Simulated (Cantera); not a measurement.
What does this Cantera script print?

```python
import numpy as np
import cantera as ct

gas_names = """
    N TiO NO2 NO
""".split()
cond_names = """
    TiO2(ru) TiO2(L) Ti4O7(s) Ti4O7(L) TiO(a) TiO(b) TiO(L) Ti(a) Ti(b) Ti(L) Ti2O3(a) Ti2O3(b) Ti2O3(L)
""".split()


# ... load() reads the species with a 1 bar reference pressure and builds the phases ...
species = {s.name: s for s in load("nasa_gas.yaml", gas_names) + load("nasa_condensed.yaml", cond_names)}
# Each term lists the table entries of one substance; the one whose range holds T is used.
reactions = {
    'N(g) + 2 TiO2 = 2 TiO(g) + NO2(g)':
        [(-1, ['N']), (-2, ['TiO2(ru)', 'TiO2(L)']), (2, ['TiO']), (1, ['NO2'])],
    '3 NO(g) + Ti4O7 = 4 TiO + 3 NO2(g)':
        [(-3, ['NO']), (-1, ['Ti4O7(s)', 'Ti4O7(L)']), (4, ['TiO(a)', 'TiO(b)', 'TiO(L)']), (3, ['NO2'])],
    '3 TiO2 + Ti = 2 Ti2O3':
        [(-3, ['TiO2(ru)', 'TiO2(L)']), (-1, ['Ti(a)', 'Ti(b)', 'Ti(L)']), (2, ['Ti2O3(a)', 'Ti2O3(b)', 'Ti2O3(L)'])],
    '2 Ti + 3 NO2(g) = 3 NO(g) + Ti2O3':
        [(-2, ['Ti(a)', 'Ti(b)', 'Ti(L)']), (-3, ['NO2']), (3, ['NO']), (1, ['Ti2O3(a)', 'Ti2O3(b)', 'Ti2O3(L)'])],
}


def pick(names, T):
    return next(species[n] for n in names if species[n].thermo.min_temp <= T <= species[n].thermo.max_temp)


results = []
for label, terms in reactions.items():
    print(label)
    print("     T/K   dH/kJ  dS/(J/K)   dG/kJ   log10 K")
    for T in [600, 800, 1000, 1200, 1400, 1600, 1800, 2000, 2200, 2400, 2600]:
        used = [(nu, pick(names, T)) for nu, names in terms]
        dH = sum(nu * s.thermo.h(T) for nu, s in used) / 1e6
        dS = sum(nu * s.thermo.s(T) for nu, s in used) / 1e3
        dG = dH - T * dS / 1e3
        logK = -dG * 1e6 / (ct.gas_constant * T * np.log(10))
        results.append((label, T, dH, dS, dG, logK, [s.name for _, s in used]))
        print(f"{T:8g} {dH:8.1f} {dS:8.1f} {dG:8.1f} {logK:8.2f}")
```

It prints:

```
N(g) + 2 TiO2 = 2 TiO(g) + NO2(g)
     T/K   dH/kJ  dS/(J/K)   dG/kJ   log10 K
     600   1548.2    426.8   1292.1  -112.49
     800   1539.8    414.7   1208.0   -78.88
    1000   1531.4    405.3   1126.1   -58.82
    1200   1522.9    397.6   1045.8   -45.52
    1400   1514.4    391.1    966.9   -36.08
    1600   1505.9    385.4    889.3   -29.03
    1800   1497.3    380.3    812.7   -23.58
    2000   1488.8    375.8    737.1   -19.25
    2200   1343.4    307.5    666.8   -15.83
    2400   1326.5    300.2    606.1   -13.19
    2600   1309.9    293.5    546.7   -10.98
3 NO(g) + Ti4O7 = 4 TiO + 3 NO2(g)
     T/K   dH/kJ  dS/(J/K)   dG/kJ   log10 K
     600   1054.6      9.7   1048.8   -91.30
     800   1051.1      4.7   1047.4   -68.39
    1000   1049.7      3.0   1046.7   -54.67
    1200   1050.5      3.7   1046.0   -45.53
    1400   1070.1     19.2   1043.3   -38.93
    1600   1075.4     22.7   1039.1   -33.92
    1800   1083.0     27.1   1034.2   -30.01
    2000    864.4    -84.8   1034.1   -27.01
    2200   1025.7     -5.0   1036.6   -24.61
    2400   1018.9     -7.9   1037.9   -22.59
    2600   1012.3    -10.6   1039.8   -20.89
3 TiO2 + Ti = 2 Ti2O3
     T/K   dH/kJ  dS/(J/K)   dG/kJ   log10 K
     600   -197.5     -5.8   -194.0    16.89
     800   -190.3      4.5   -193.9    12.66
    1000   -183.1     12.5   -195.6    10.22
    1200   -180.4     15.2   -198.6     8.64
    1400   -172.6     21.2   -202.3     7.55
    1600   -165.3     26.1   -207.0     6.76
    1800   -158.5     30.1   -212.6     6.17
    2000   -167.4     25.6   -218.6     5.71
    2200   -158.3     30.6   -225.6     5.36
    2400   -165.1     27.7   -231.5     5.04
    2600   -172.0     24.9   -236.7     4.76
2 Ti + 3 NO2(g) = 3 NO(g) + Ti2O3
     T/K   dH/kJ  dS/(J/K)   dG/kJ   log10 K
     600  -1338.3    -46.7  -1310.2   114.06
     800  -1331.9    -37.5  -1301.9    85.00
    1000  -1326.5    -31.5  -1295.0    67.64
    1200  -1330.5    -34.8  -1288.8    56.10
    1400  -1324.6    -30.2  -1282.3    47.84
    1600  -1319.9    -27.1  -1276.6    41.67
    1800  -1316.6    -25.1  -1271.4    36.89
    2000  -1344.5    -39.4  -1265.6    33.05
    2200  -1240.6      9.7  -1261.9    29.96
    2400  -1241.2      9.4  -1263.8    27.51
    2600  -1242.1      9.1  -1265.6    25.43
```

Source: NASA polynomial tables (part measured, part estimated), evaluated in Cantera. TiO: taken at fixed stoichiometry. Condensed species are held in their standard states even where they would react or evaporate.
